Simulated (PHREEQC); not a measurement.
0.086 g of hydrous ferric oxide (600 m²/g; 0.2 weak and 0.005 strong sites per Fe, Dzombak-Morel constants, diffuse double layer) in 1 kg of water with 0.05 mol/kgw of an inert sodium salt and 5.5e-05 mol CdCl2, 0.00051 mol SrCl2 and 0.00029 mol CuSO4, at 25 °C; the pH is set by adding NaOH or the inert anion's acid. O2 is buffered at 0.21 atm. CO2 from the air is kept out. No solid was allowed to form.

Base run: PHREEQC, ion-association model, wateq4f.dat. Each further column changes one thing. The table gives Cu sorbed (%).

| pH | base | no electrostatic term (-no_edl) | background salt from 0.05 to 0.005 mol/kgw | oxide from 0.086 to 0.43 g/kgw | 6.1e-05 mol/kgw Ag2SO4 added |
|---|---|---|---|---|---|
| 4 | 0.7 | 0.8 | 0.9 | 3.4 | 0.7 |
| 4.75 | 4.7 | 6.6 | 5.5 | 21.2 | 4.7 |
| 5.88 | 40.6 | 59.1 | 39.8 | 93.3 | 40.6 |
| 6.62 | 49.1 | 67.6 | 45.7 | 99.4 | 49.1 |
| 7.38 | 47.7 | 68.0 | 44.1 | 99.6 | 47.8 |
| 8.12 | 39.1 | 65.8 | 36.1 | 99.1 | 39.2 |
| 9.25 | 21.1 | 43.9 | 19.1 | 97.1 | 20.6 |
| 10 | 12.9 | 13.4 | 12.2 | 84.0 | 11.1 |

In at least one series the solution becomes supersaturated in solids that the run did not let form, among them Cu(OH)2, Brochantite, Antlerite, Atacamite, Cd(OH)2. The database's constant for dissolved Cu(OH)2 is higher than later reviews accept.
